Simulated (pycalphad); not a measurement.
All values are pycalphad results on the COST 507 light-alloy database (1999) (1 atm), not direct measurements. The data set is of 1999 and partly superseded. The system is extrapolated from its subsystems; higher-order compounds may be missing. Kinetics are ignored, which matters at the lower temperatures.

## Ti-0.3V-6.93Si (at.%): equilibrium cooling sequence

| T (K) | phases above | phases below |
|---|---|---|
| 1810.5 | liquid | bcc + liquid |
| 1612.5 | bcc + liquid | bcc + SI3TI5 |
| 1436.3 | bcc + SI3TI5 | bcc + SI3TI5 + SITI3 |
| 1435.8 | bcc + SI3TI5 + SITI3 | bcc + SITI3 |
| 1131.7 | bcc + SITI3 | bcc + hcp + SITI3 |
| 1092.9 | bcc + hcp + SITI3 | hcp + SITI3 |
| 566.1 | hcp + SITI3 | bcc + hcp + SITI3 |

Changes were sought between steps of 100 K, so a narrower field can be missed.

Database names, with the compositions (at.%) that they take in these runs: SI3TI5: Ti 64 Si 36; SITI3: Ti 75 Si 25.
